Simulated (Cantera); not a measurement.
Input (Python, Cantera) and output of one run.

```python
import numpy as np
import cantera as ct

gas_names = """
    C CCL CCL2 CCL3 CCL4 CH CHCL CHCL3 CH2 CH2CL2 CH3 CH3CL CH4 C2 C2CL2 C2CL4 C2CL6 C2H C2HCL
    C2H2,acetylene C2H2,vinylidene C2H3,vinyl C2H4 C2H5 C2H6 C3 C3H3,propargyl C3H4,allene C3H4,propyne
    C3H4,cyclo- C3H5,allyl C3H6,propylene C3H6,cyclo- C3H7,n-propyl C3H7,i-propyl C3H8 C4 C4H2
    C4H4,1,3-cyclo- C4H6,butadiene C4H6,2-butyne C4H6,cyclo- C4H8,1-butene C4H8,cis2-buten
    C4H8,tr2-butene C4H8,isobutene C4H8,cyclo- C4H9,n-butyl C4H9,i-butyl C4H9,s-butyl C4H9,t-butyl
    C4H10,isobutane C4H10,n-butane C5 C5H6,1,3cyclo- C5H8,cyclo- C5H10,1-pentene C5H10,cyclo-
    C5H11,pentyl C5H11,t-pentyl C5H12,n-pentane C5H12,i-pentane CH3C(CH3)2CH3 C6H2 C6H5,phenyl C6H6
    C6H10,cyclo- C6H12,1-hexene C6H12,cyclo- C6H13,n-hexyl C7H7,benzyl C7H8 C7H14,1-heptene
    C7H15,n-heptyl C7H16,n-heptane C8H8,styrene C8H10,ethylbenz C8H16,1-octene C8H17,n-octyl
    C8H18,isooctane C8H18,n-octane C9H19,n-nonyl C10H8,naphthale C10H21,n-decyl C12H9,o-bipheny
    C12H10,bipheny CL CL2 H HCL H2 Si SiC SiC2 SiC4H12 SiCL SiCL2 SiCL3 SiCL4 SiH SiHCL3 SiH2 SiH2CL2
    SiH3 SiH3CL SiH4 Si2 Si2C Si3
""".split()
cond_names = """
    C(gr) C6H6(L) C7H8(L) C8H18(L),n-octa Si(cr) Si(L) SiC(b)
""".split()


def load(file, names, dense=False):
    # The tables refer to 1 bar. Condensed volumes are neglected.
    table = {s.name: s for s in ct.Species.list_from_file(file)}
    out = []
    for n in names:
        d = dict(table[n].input_data)
        d["thermo"] = dict(d["thermo"], **{"reference-pressure": 1e5})
        if dense:
            d["equation-of-state"] = {"model": "constant-volume", "density": "1e6 g/cm^3"}
        out.append(ct.Species.from_dict(d))
    return out


gas = ct.Solution(thermo="ideal-gas", species=load("nasa_gas.yaml", gas_names))
cond = {s.name: ct.Solution(thermo="fixed-stoichiometry", species=[s], name=s.name)
        for s in load("nasa_condensed.yaml", cond_names, dense=True)}
atoms = {
    'CH3SiCl3': {'C': 1, 'H': 3, 'Si': 1, 'CL': 3},
    'C2H2': {'C': 2, 'H': 2},
    'H2': {'H': 2},
}
top_T = {'C(gr)': 4500, 'SiC(b)': 3050}  # K; cautious upper limits of use, not melting points


def equilibrate(T, P, feed):
    n = {}
    for name, mol in feed.items():
        for a, k in atoms[name].items():
            n[a] = n.get(a, 0.0) + k * mol
    gas.TPX = T, P, n
    mass = sum(n.values()) * gas.mean_molecular_weight
    gas.equilibrate("TP")
    valid = [c for c in cond.values() if c.min_temp <= T <= top_T.get(c.name, c.max_temp)]
    mix = ct.Mixture([(gas, mass / gas.mean_molecular_weight)] + [(c, 0.0) for c in valid])
    mix.T, mix.P = T, P
    mix.equilibrate("TP", solver="vcs", rtol=1e-11, max_steps=5000)
    return mix


results = []
T = 1200  # K
P = 100000  # Pa
for m in [140, 220, 310, 400, 480, 570, 660, 740, 830, 920, 1000, 1100, 1200]:
    feed = {'CH3SiCl3': 1, 'C2H2': 0.21, 'H2': m}  # mol
    mix = equilibrate(T, P, feed)
    results.append((T, P, feed, dict(zip(mix.species_names, mix.species_moles))))

top = {s: max(r[3][s] / sum(r[3][g] for g in gas_names) for r in results) for s in gas_names}
cols = sorted((s for s in top if top[s] > 1e-06), key=lambda s: -top[s])[:7]
seen = [c for c in cond_names if any(r[3].get(c, 0) > 1e-12 for r in results)]
print("log10 of partial pressures in bar; condensed amounts in mol")
print(f"{'n(H2)':>10s}" + "".join(f"{s[:9]:>10s}" for s in cols + seen))
for T, P, feed, n in results:
    ng = sum(n[g] for g in gas_names)
    print(f"{feed['H2']:10.4g}" + "".join(f"{np.log10(max(n[s] / ng * P / 1e5, 1e-99)):10.3f}" for s in cols)
          + "".join(f"{n.get(c, 0):10.4g}" for c in seen))
```

It prints:

```
log10 of partial pressures in bar; condensed amounts in mol
     n(H2)        H2       HCL       CH4    SiHCL3     SiCL4     SiCL2   SiH2CL2    SiC(b)
       140    -0.010    -1.683    -2.519    -4.456    -4.563    -5.059    -5.232    0.9882
       220    -0.007    -1.874    -2.717    -4.828    -5.130    -5.240    -5.409    0.9923
       310    -0.005    -2.020    -2.866    -5.116    -5.566    -5.381    -5.549    0.9941
       400    -0.004    -2.130    -2.977    -5.332    -5.893    -5.488    -5.655     0.995
       480    -0.003    -2.208    -3.056    -5.488    -6.128    -5.565    -5.731    0.9955
       570    -0.003    -2.282    -3.130    -5.635    -6.349    -5.639    -5.804    0.9958
       660    -0.002    -2.346    -3.194    -5.761    -6.539    -5.701    -5.866    0.9961
       740    -0.002    -2.395    -3.244    -5.859    -6.687    -5.750    -5.914    0.9962
       830    -0.002    -2.445    -3.294    -5.958    -6.835    -5.799    -5.963    0.9963
       920    -0.002    -2.489    -3.338    -6.047    -6.969    -5.843    -6.007    0.9964
      1000    -0.001    -2.525    -3.374    -6.119    -7.077    -5.879    -6.043    0.9965
      1100    -0.001    -2.566    -3.416    -6.201    -7.201    -5.920    -6.084    0.9965
      1200    -0.001    -2.604    -3.453    -6.276    -7.313    -5.958    -6.121    0.9966
```

These are equilibrium values from Cantera (NASA tables, ideal gas, pure condensed phases), not measurements of a reactor. The feed counts by its element totals alone.
